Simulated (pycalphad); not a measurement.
Cr-Mn solution, phase liquid, at 2027 °C; mixing quantities and activities refer to the pure elements in the same phase at that temperature, stable or not.

CALPHAD calculation (pycalphad, COST 507 light-alloy database (1999)), 1 atm. The database dates from 1999; later assessments differ in places, in temperatures and in the compounds included.

```csv
x(Mn),ΔH mix (kJ/mol),ΔG mix (kJ/mol),excess S (J/mol/K),a(Cr),a(Mn),stable as one phase?
0.02,-0.28,-1.50,-0.29,0.980,0.0516,yes
0.05,-0.69,-2.90,-0.69,0.953,0.120,yes
0.1,-1.31,-4.55,-1.30,0.911,0.214,yes
0.2,-2.35,-6.69,-2.28,0.838,0.353,yes
0.3,-3.11,-8.01,-2.95,0.774,0.451,yes
0.4,-3.58,-8.80,-3.32,0.710,0.528,yes
0.5,-3.75,-9.15,-3.41,0.642,0.598,yes
0.6,-3.63,-9.06,-3.23,0.562,0.667,yes
0.7,-3.19,-8.46,-2.79,0.463,0.739,yes
0.8,-2.45,-7.20,-2.09,0.340,0.818,yes
0.9,-1.39,-4.93,-1.16,0.187,0.904,yes
0.95,-0.73,-3.13,-0.61,0.0980,0.951,yes
0.98,-0.30,-1.60,-0.25,0.0403,0.980,yes
```
